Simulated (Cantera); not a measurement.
Cantera run:

```python
import numpy as np
import cantera as ct

gas_names = [...]  # 87 gases of nasa_gas.yaml made of C, H, Si
cond_names = """
    C(gr) C6H6(L) C7H8(L) C8H18(L),n-octa Si(cr) Si(L) SiC(b)
""".split()


# ... load() reads the species with a 1 bar reference pressure and builds the phases ...
atoms = {
    'CH3SiH3': {'C': 1, 'H': 6, 'Si': 1},
    'C2H4': {'C': 2, 'H': 4},
    'H2': {'H': 2},
}
top_T = {'C(gr)': 4500, 'SiC(b)': 3050}  # K; cautious upper limits of use, not melting points


# ... equilibrate(T, P, feed) seeds the gas with the atoms and calls Mixture.equilibrate('TP', solver="vcs", rtol=1e-11, max_steps=5000) ...
results = []
P = 1333.22  # Pa
for T in [1600, 1650, 1700, 1750, 1800, 1850, 1900, 1950, 2000]:
    for m in [18, 25, 31, 37, 44, 50, 57, 63, 69, 76, 82]:
        feed = {'CH3SiH3': 1, 'C2H4': 0.017, 'H2': m}  # mol
        mix = equilibrate(T, P, feed)
        results.append((T, P, feed, dict(zip(mix.species_names, mix.species_moles))))

for T, P, feed, n in results:
    print(f"{T:7g} {feed['H2']:10.4g}  " + (" + ".join(c for c in cond_names if n.get(c, 0) > 1e-12) or "gas only"))
```

Result:

```
   1600         18  C(gr) + SiC(b)
   1600         25  C(gr) + SiC(b)
   1600         31  C(gr) + SiC(b)
   1600         37  C(gr) + SiC(b)
   1600         44  C(gr) + SiC(b)
   1600         50  C(gr) + SiC(b)
   1600         57  C(gr) + SiC(b)
   1600         63  C(gr) + SiC(b)
   1600         69  C(gr) + SiC(b)
   1600         76  C(gr) + SiC(b)
   1600         82  C(gr) + SiC(b)
   1650         18  C(gr) + SiC(b)
   1650         25  C(gr) + SiC(b)
   1650         31  C(gr) + SiC(b)
   1650         37  C(gr) + SiC(b)
   1650         44  C(gr) + SiC(b)
   1650         50  C(gr) + SiC(b)
   1650         57  C(gr) + SiC(b)
   1650         63  C(gr) + SiC(b)
   1650         69  C(gr) + SiC(b)
   1650         76  C(gr) + SiC(b)
   1650         82  C(gr) + SiC(b)
   1700         18  C(gr) + SiC(b)
   1700         25  C(gr) + SiC(b)
   1700         31  C(gr) + SiC(b)
   1700         37  C(gr) + SiC(b)
   1700         44  C(gr) + SiC(b)
   1700         50  C(gr) + SiC(b)
   1700         57  C(gr) + SiC(b)
   1700         63  C(gr) + SiC(b)
   1700         69  C(gr) + SiC(b)
   1700         76  C(gr) + SiC(b)
   1700         82  C(gr) + SiC(b)
   1750         18  C(gr) + SiC(b)
   1750         25  C(gr) + SiC(b)
   1750         31  C(gr) + SiC(b)
   1750         37  C(gr) + SiC(b)
   1750         44  C(gr) + SiC(b)
   1750         50  C(gr) + SiC(b)
   1750         57  C(gr) + SiC(b)
   1750         63  C(gr) + SiC(b)
   1750         69  C(gr) + SiC(b)
   1750         76  C(gr) + SiC(b)
   1750         82  C(gr) + SiC(b)
   1800         18  C(gr) + SiC(b)
   1800         25  C(gr) + SiC(b)
   1800         31  C(gr) + SiC(b)
   1800         37  C(gr) + SiC(b)
   1800         44  C(gr) + SiC(b)
   1800         50  C(gr) + SiC(b)
   1800         57  C(gr) + SiC(b)
   1800         63  C(gr) + SiC(b)
   1800         69  C(gr) + SiC(b)
   1800         76  C(gr) + SiC(b)
   1800         82  C(gr) + SiC(b)
   1850         18  C(gr) + SiC(b)
   1850         25  C(gr) + SiC(b)
   1850         31  C(gr) + SiC(b)
   1850         37  C(gr) + SiC(b)
   1850         44  C(gr) + SiC(b)
   1850         50  C(gr) + SiC(b)
   1850         57  C(gr) + SiC(b)
   1850         63  C(gr) + SiC(b)
   1850         69  SiC(b)
   1850         76  SiC(b)
   1850         82  SiC(b)
   1900         18  C(gr) + SiC(b)
   1900         25  C(gr) + SiC(b)
   1900         31  C(gr) + SiC(b)
   1900         37  C(gr) + SiC(b)
   1900         44  SiC(b)
   1900         50  SiC(b)
   1900         57  SiC(b)
   1900         63  SiC(b)
   1900         69  SiC(b)
   1900         76  SiC(b)
   1900         82  SiC(b)
   1950         18  C(gr) + SiC(b)
   1950         25  C(gr) + SiC(b)
   1950         31  SiC(b)
   1950         37  SiC(b)
   1950         44  SiC(b)
   1950         50  SiC(b)
   1950         57  SiC(b)
   1950         63  SiC(b)
   1950         69  SiC(b)
   1950         76  SiC(b)
   1950         82  SiC(b)
   2000         18  C(gr) + SiC(b)
   2000         25  SiC(b)
   2000         31  SiC(b)
   2000         37  SiC(b)
   2000         44  SiC(b)
   2000         50  SiC(b)
   2000         57  SiC(b)
   2000         63  SiC(b)
   2000         69  SiC(b)
   2000         76  SiC(b)
   2000         82  SiC(b)
```

Cantera equilibrium calculation (NASA polynomials, part measured and part estimated; ideal gas, pure solids and liquids). The feed counts by its element totals alone.
